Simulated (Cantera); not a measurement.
## Stirred combustor or abatement burner

A perfectly stirred reactor is fed with C2H6 : O2 : N2 = 1 : 2.69 : 25.8 (molar parts), at 9.87 atm; it is adiabatic with a 450 K inlet, and is followed from long to short residence time, starting on the burning branch (τ in s: 0.022, 0.011, 0.0058, 0.003, 0.0016, 0.00081, 0.00042, 0.00022, 0.00011, 5.8e-05).

Detailed kinetics in Cantera: GRI-Mech 3.0 (53 species, 325 reactions).

```
τ (s)    T (K)    x C2H6     x O2   x H2O2    x CH4      x O   x H2O   x CH2CO
-------  -----  --------  -------  -------  -------  -------  ------  --------
0.022     1390  0.000212  0.00314  1.91e-7  0.00176  3.58e-7  0.0773  0.000139
0.011     1364  0.000357  0.00508  5.06e-7  0.00183  6.66e-7  0.0770  0.000202
0.0058    1312  0.000716  0.00918  2.61e-6  0.00187  9.22e-7  0.0751  0.000341
0.0030     450    0.0339   0.0912   <1e-12   <1e-12   <1e-12  <1e-12    <1e-12
0.0016     450    0.0339   0.0912   <1e-12   <1e-12   <1e-12  <1e-12    <1e-12
0.00081    450    0.0339   0.0912   <1e-12   <1e-12   <1e-12  <1e-12    <1e-12
0.00042    450    0.0339   0.0912   <1e-12   <1e-12   <1e-12  <1e-12    <1e-12
0.00022    450    0.0339   0.0912   <1e-12   <1e-12   <1e-12  <1e-12    <1e-12
0.00011    450    0.0339   0.0912   <1e-12   <1e-12   <1e-12  <1e-12    <1e-12
5.8e-5     450    0.0339   0.0912   <1e-12   <1e-12   <1e-12  <1e-12    <1e-12
```
x: mole fraction; the columns are a selection and need not sum to one.
